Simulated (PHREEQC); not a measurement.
Part of a PHREEQC output (ion-association model, phreeqc.dat) (species under 1e-09 mol/kgw left out):

```
Initial solution 1.

-----------------------------Solution composition------------------------------

	Elements           Molality       Moles

	B                 6.200e-03   6.200e-03
	F                 8.228e-01   8.228e-01
	N(-3)             2.890e-01   2.890e-01
	S(6)              1.300e-02   1.300e-02
	Si                1.100e-01   1.100e-01

----------------------------Description of solution----------------------------

                                       pH  =   2.714      Charge balance
                                       pe  =   4.000
    Specific Conductance (µS/cm,  55°C)  = 31181
                        Density (g/cm³)  =   0.99870
                               Volume (L)  =   1.02669
                        Activity of water  =   0.991
                 Ionic strength (mol/kgw)  =   4.043e-01
                       Mass of water (kg)  =   1.000e+00
                 Total alkalinity (eq/kg)  =  -5.598e-01
                       Temperature (°C)  =  55.00
                  Electrical balance (eq)  =   1.110e-15
 Percent error, 100*(Cat-|An|)/(Cat+|An|)  =   0.00
                               Iterations  =  11
                                  Total H  = 1.122697e+02
                                  Total O  = 5.555826e+01

----------------------------Distribution of species----------------------------

                                               Log       Log       Log    mole V
   Species          Molality    Activity  Molality  Activity     Gamma  cm³/mol

   H+              2.537e-03   1.933e-03    -2.596    -2.714    -0.118      0.00
   H2O             5.551e+01   9.908e-01     1.744    -0.004     0.000     18.28
B             6.200e-03
   BF4-            6.155e-03   4.414e-03    -2.211    -2.355    -0.144     (0)
   BF3OH-          4.310e-05   3.091e-05    -4.365    -4.510    -0.144     (0)
   BF2(OH)2-       1.782e-06   1.278e-06    -5.749    -5.894    -0.144     (0)
   H3BO3           3.142e-08   3.449e-08    -7.503    -7.462     0.040     40.88
F             8.228e-01
   SiF6-2          1.100e-01   2.370e-02    -0.959    -1.625    -0.667     46.05
   HF              8.702e-02   9.551e-02    -1.060    -1.020     0.040     13.45
   F-              2.932e-02   1.862e-02    -1.533    -1.730    -0.197     -0.88
   HF2-            1.085e-02   7.783e-03    -1.964    -2.109    -0.144     23.38
   BF4-            6.155e-03   4.414e-03    -2.211    -2.355    -0.144     (0)
   BF3OH-          4.310e-05   3.091e-05    -4.365    -4.510    -0.144     (0)
   BF2(OH)2-       1.782e-06   1.278e-06    -5.749    -5.894    -0.144     (0)
N(-3)         2.890e-01
   NH4+            2.843e-01   1.696e-01    -0.546    -0.771    -0.224     18.72
   NH4SO4-         4.711e-03   3.378e-03    -2.327    -2.471    -0.144     43.93
   NH3             3.099e-07   3.402e-07    -6.509    -6.468     0.040     24.85
S(6)          1.300e-02
   SO4-2           7.452e-03   1.547e-03    -2.128    -2.811    -0.683     19.10
   NH4SO4-         4.711e-03   3.378e-03    -2.327    -2.471    -0.144     43.93
   HSO4-           8.362e-04   5.996e-04    -3.078    -3.222    -0.144     42.03
Si            1.100e-01
   SiF6-2          1.100e-01   2.370e-02    -0.959    -1.625    -0.667     46.05

------------------------------Saturation indices-------------------------------

  Phase               SI** log IAP   log K(328 K,   1 atm)

  Chalcedony       -6.25     -9.49   -3.23  SiO2
  H2(g)           -13.56    -16.70   -3.14  H2
  H2O(g)           -0.81     -0.00    0.81  H2O
  NH3(g)           -7.71     -6.47    1.24  NH3
  O2(g)           -47.15    -50.20   -3.05  O2
  Quartz           -5.91     -9.49   -3.58  SiO2
  SiO2(a)          -7.00     -9.49   -2.49  SiO2

**For a gas, SI = log10(fugacity). Fugacity = pressure * phi / 1 atm.
  For ideal gases, phi = 1.
```

### Question
What share of the N does its main species hold, and what mean charge does dissolved N carry?

### Answer
NH4+ holds 98 % of the N; over all its species the charge per N is 0.97.

No solid was allowed to form. Constants without temperature data keep their 25 °C values here. SiF6-2 is the database's only silicon fluoride. Real BF4- forms and hydrolyses slowly; the run takes it at equilibrium. Rows of some solids may be left out of the saturation table. The pe isn't typed and stays at its default of 4, so the indices of metals, sulfur and redox gases mean little. The printed conductance leaves out ions that have no diffusion coefficient in the database. Solids whose constants lack an enthalpy keep their 25 °C log K in the table.
